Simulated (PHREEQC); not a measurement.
Part of a PHREEQC output (ion-association model, phreeqc.dat) (species under 1e-09 mol/kgw left out):

```
Initial solution 1.

-----------------------------Solution composition------------------------------

	Elements           Molality       Moles

	Cl                1.240e-03   1.240e-03
	Na                4.300e-02   4.300e-02
	S(-2)             4.300e-02   4.300e-02
	Zn                6.200e-04   6.200e-04

----------------------------Description of solution----------------------------

                                       pH  =   8.800      Charge balance
                                       pe  =   4.000
    Specific Conductance (µS/cm,  69°C)  = 9349
                        Density (g/cm³)  =   0.97990
                               Volume (L)  =   1.02306
                        Activity of water  =   0.999
                 Ionic strength (mol/kgw)  =   4.308e-02
                       Mass of water (kg)  =   1.000e+00
                 Total alkalinity (eq/kg)  =   4.300e-02
                       Temperature (°C)  =  69.00
                  Electrical balance (eq)  =  -8.078e-19
 Percent error, 100*(Cat-|An|)/(Cat+|An|)  =  -0.00
                               Iterations  =  12
                                  Total H  = 1.110557e+02
                                  Total O  = 5.550634e+01

----------------------------Distribution of species----------------------------

                                               Log       Log       Log    mole V
   Species          Molality    Activity  Molality  Activity     Gamma  cm³/mol

   OH-             1.201e-04   9.695e-05    -3.921    -4.013    -0.093     -3.91
   H+              1.865e-09   1.584e-09    -8.729    -8.800    -0.071      0.00
   H2O             5.551e+01   9.985e-01     1.744    -0.001     0.000     18.42
Cl            1.240e-03
   Cl-             1.240e-03   1.004e-03    -2.907    -2.998    -0.091     18.04
Na            4.300e-02
   Na+             4.300e-02   3.524e-02    -1.367    -1.453    -0.086      0.14
S(-2)         4.300e-02
   HS-             4.125e-02   3.331e-02    -1.385    -1.477    -0.093     21.21
   Zn(HS)2         3.884e-04   3.923e-04    -3.411    -3.406     0.004     (0)
   Zn(HS)3-        2.316e-04   1.889e-04    -3.635    -3.724    -0.089     (0)
   H2S             1.974e-04   1.993e-04    -3.705    -3.700     0.004     37.27
   S-2             7.729e-05   3.510e-05    -4.112    -4.455    -0.343     (0)
Zn            6.200e-04
   Zn(HS)2         3.884e-04   3.923e-04    -3.411    -3.406     0.004     (0)
   Zn(HS)3-        2.316e-04   1.889e-04    -3.635    -3.724    -0.089     (0)

------------------------------Saturation indices-------------------------------

  Phase               SI** log IAP   log K(342 K,   1 atm)

  H2(g)           -25.78    -28.92   -3.14  H2
  H2O(g)           -0.53     -0.00    0.53  H2O
  H2S(g)           -2.35    -10.28   -7.93  H2S
  Halite           -6.05     -4.45    1.60  NaCl
  O2(g)           -19.09    -22.17   -3.09  O2
  Sphalerite        2.77     -8.07  -10.84  ZnS
  Sulfur           17.91     21.90    3.99  S
  Zn(OH)2(e)       -9.29      2.21   11.50  Zn(OH)2

**For a gas, SI = log10(fugacity). Fugacity = pressure * phi / 1 atm.
  For ideal gases, phi = 1.
```

Q: What share of the Zn does its main species hold, and what mean charge does dissolved Zn carry?

A: Zn(HS)2 holds 63 % of the Zn; over all its species the charge per Zn is -0.37.

No solid was allowed to form. The solution is supersaturated, for example in Sphalerite (slow to form), so a real one may precipitate; this is no full list. Complexes and solids missing from the database can't appear. At this temperature some constants are extrapolated from 25 °C, and those without enthalpy data are left unchanged. Rows of some solids may be left out of the saturation table. The pe isn't typed and stays at its default of 4, so the indices of metals, sulfur and redox gases mean little. Solids whose constants lack an enthalpy keep their 25 °C log K in the table.
